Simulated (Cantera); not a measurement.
Cantera with NASA thermochemical tables; ideal gases at 1 bar, condensed phases pure. Values are per mole of reaction as written; species without (g) are pure solids or liquids, kept so even where they would boil at 1 bar.

3 H2O(g) + 2 CrN + 3 O(g) ⇌ 2 CrO3(g) + 2 NH3(g), with ΔH° = -465.3 kJ and ΔS° = -206.7 J/K at 300 K.

How far is the shortcut ΔG° ≈ ΔH°(300 K) − T·ΔS°(300 K) from the full temperature-dependent value at 1223, 1273, 1323, 1373, 1423, 1473, 1523 K?


```tsv
T (K)	shortcut (kJ)	full (kJ)	difference (kJ)	difference in log10 K
1223	-212.5	-172.6	-39.9	1.70
1273	-202.1	-159.3	-42.9	1.76
1323	-191.8	-145.9	-45.9	1.81
1373	-181.5	-132.5	-49.0	1.86
1423	-171.1	-119.1	-52.1	1.91
1473	-160.8	-105.6	-55.3	1.96
1523	-150.5	-92.0	-58.5	2.00
```
The shortcut ignores the heat-capacity change of the reaction.
